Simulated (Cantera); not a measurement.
Feed: 1 mol TiN, 1.2 mol H₂O, 0.57 mol H₂, equilibrated at 59.0 mbar.

Method: chemical equilibrium by Gibbs-energy minimisation in Cantera with the NASA 1993 tables (ideal gas, pure condensed phases). Candidate condensed phases: H₂O, Ti, TiN, TiO, TiO₂, Ti₂O₃, Ti₃O₅, Ti₄O₇; 27 gas species. Mutual solubility and eutectic melting of coexisting phases are not modelled. TiN: taken at fixed stoichiometry. Condensed phases not in the tables: Magnéli phases beyond Ti₄O₇. The numbers say what is thermodynamically allowed, not how fast it happens.

At 950 °C, list the 3 most abundant gas species with their mole fractions, and the condensed phases.

H₂ 0.838, N₂ 0.162, H₂O 0.000209. Condensed: TiN(s) + Ti₄O₇(s).
